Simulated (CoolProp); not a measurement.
The fluid at 293.15 K and 0.777 MPa is throttled through a valve to 0.187 MPa with no heat exchange. The same conditions are run with several fluids, on thermodynamics alone (safety and materials aside).

Computed with CoolProp (reference Helmholtz-energy equation of state of each fluid (n-dodecane: Lemmon 2004; hexamethyldisiloxane (MM): Thol 2016; R114: Platzer 1990; decamethylcyclopentasiloxane (D5): Thol 2019)). The equations of Platzer and Polt are older, rougher fits.

| fluid | temperature change (K) | final density (kg/m³) |
|---|---|---|
| n-dodecane | +0.3 | 749 |
| hexamethyldisiloxane (MM) | +0.2 | 765 |
| R114 | +0.2 | 1470 |
| decamethylcyclopentasiloxane (D5) | +0.2 | 959 |
